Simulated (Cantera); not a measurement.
A perfectly stirred reactor is fed with C₂H₆ : O₂ : N₂ = 1 : 2.92 : 11 (molar parts), equivalence ratio 1.2, at 3.20 bar; it is adiabatic with a 575 K inlet, and is followed from long to short residence time, starting on the burning branch (τ in s: 0.091, 0.042, 0.019, 0.009, 0.0042, 0.0019, 0.00089, 0.00041, 0.00019, 8.8e-05, 4.1e-05, 1.9e-05).

Detailed kinetics in Cantera: GRI-Mech 3.0 (53 species, 325 reactions).

**Question.** What does this change do: 0.38 parts CO2 added?

**Answer.** 
```tsv
quantity	before	after
blow-out, bracketed by the residence times tried	burning at 41.0 µs, out at 19.0 µs	burning at 41.0 µs, out at 19.0 µs
x(C₂H₆) at τ = 91.0 ms	8.31e-8	1.07e-7
x(O₂) at τ = 91.0 ms	0.000284	0.000270
x(HO₂) at τ = 91.0 ms	1.36e-7	1.19e-7
x(CH₂CO) at τ = 91.0 ms	4.19e-8	5.95e-8
x(C₂H₂) at τ = 91.0 ms	1.51e-6	2.06e-6
x(C₂H₆) at τ = 0.890 ms	6.01e-6	7.18e-6
x(O₂) at τ = 0.890 ms	0.00272	0.00312
x(HO₂) at τ = 0.890 ms	1.72e-6	2.00e-6
x(CH₂CO) at τ = 0.890 ms	2.07e-6	2.61e-6
x(C₂H₂) at τ = 0.890 ms	2.48e-5	2.76e-5
```
